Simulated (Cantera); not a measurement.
Input (Python, Cantera):

```python
import numpy as np
import cantera as ct

gas = ct.Solution("gri30.yaml")
gas.TPX = 1548, 600000, {'C2H6': 0.0055, 'O2': 0.003, 'N2': 1}
inlet = ct.Reservoir(gas, clone=True)

reactor = ct.IdealGasConstPressureReactor(gas, energy="off", clone=False)
exhaust = ct.Reservoir(gas, clone=True)
tau = [12, 4.9, 2, 0.82, 0.33, 0.14, 0.056, 0.023, 0.0094, 0.0038][0]
for a, b in ((inlet, reactor), (reactor, exhaust)):
    ct.MassFlowController(a, b, mdot=lambda t: reactor.mass / tau)
net = ct.ReactorNet([reactor])
show = ['C2H6', 'O2', 'CO', 'CH2CO', 'C2H2', 'C2H4']

rows = []
print(f"{'tau/s':>10s}{'T/K':>9s}" + "".join(f"{s:>11s}" for s in show))
for tau in [12, 4.9, 2, 0.82, 0.33, 0.14, 0.056, 0.023, 0.0094, 0.0038]:
    net.initial_time = 0.0
    net.advance(30 * tau)
    before = gas.X
    net.advance(40 * tau)
    drift = np.max(np.abs(gas.X - before) / (gas.X + 1e-9))
    rows.append([gas.T, *gas[show].X, drift])
    print(f"{tau:10.3e}{gas.T:9.1f}" + "".join(f"{x:11.3e}" for x in gas[show].X))
```

It prints:

```
     tau/s      T/K       C2H6         O2         CO      CH2CO       C2H2       C2H4
 1.200e+01   1548.0  5.211e-07  4.321e-06  3.667e-03  2.219e-07  2.909e-03  3.178e-05
 4.900e+00   1548.0  1.179e-06  1.054e-05  3.135e-03  4.296e-07  2.993e-03  3.210e-05
 2.000e+00   1548.0  2.624e-06  2.451e-05  2.776e-03  8.434e-07  2.983e-03  3.562e-05
 8.200e-01   1548.0  5.603e-06  5.227e-05  2.576e-03  1.669e-06  2.913e-03  4.629e-05
 3.300e-01   1548.0  1.151e-05  1.012e-04  2.478e-03  3.303e-06  2.844e-03  7.014e-05
 1.400e-01   1548.0  2.144e-05  1.695e-04  2.426e-03  6.055e-06  2.814e-03  1.107e-04
 5.600e-02   1548.0  3.942e-05  2.688e-04  2.374e-03  1.092e-05  2.814e-03  1.816e-04
 2.300e-02   1548.0  6.838e-05  3.961e-04  2.302e-03  1.803e-05  2.812e-03  2.889e-04
 9.400e-03   1548.0  1.163e-04  5.642e-04  2.191e-03  2.769e-05  2.765e-03  4.510e-04
 3.800e-03   1548.0  1.988e-04  7.902e-04  2.019e-03  3.996e-05  2.622e-03  6.942e-04
```

Model: GRI-Mech 3.0 (53 species, 325 reactions), integrated in Cantera. GRI-Mech 3.0 stops at C3 and has no aromatics, soot or wall deposition, so with more carbon than oxygen in the feed, carbon stays in small species such as C2H2 where larger ones or solid carbon would form.
